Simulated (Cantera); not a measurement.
Cantera with NASA thermochemical tables; ideal gases at 1 bar, condensed phases pure. Values are per mole of reaction as written; species without (g) are pure solids or liquids, kept so even where they would boil at 1 bar.

12 Cl(g) + 2 Fe2O3 → 4 FeCl3 + 3 O2(g), with ΔH° = -1402.6 kJ and ΔS° = -972.3 J/K at 300 K.

Task: How far is the shortcut ΔG° ≈ ΔH°(300 K) − T·ΔS°(300 K) from the full temperature-dependent value at 523, 673, 823, 973 K?

Result: 
```tsv
T (K)	shortcut (kJ)	full (kJ)	difference (kJ)	difference in log10 K	condensed phases
523	-894.1	-894.5	0.4	-0.04	Fe2O3(s), FeCl3(s)
673	-748.3	-779.5	31.2	-2.42	Fe2O3(s), FeCl3(l)
823	-602.4	-682.6	80.1	-5.09	Fe2O3(s), FeCl3(l)
973	-456.6	-586.9	130.3	-7.00	Fe2O3(s), FeCl3(l)
```
The shortcut ignores heat capacities and the phase changes listed.
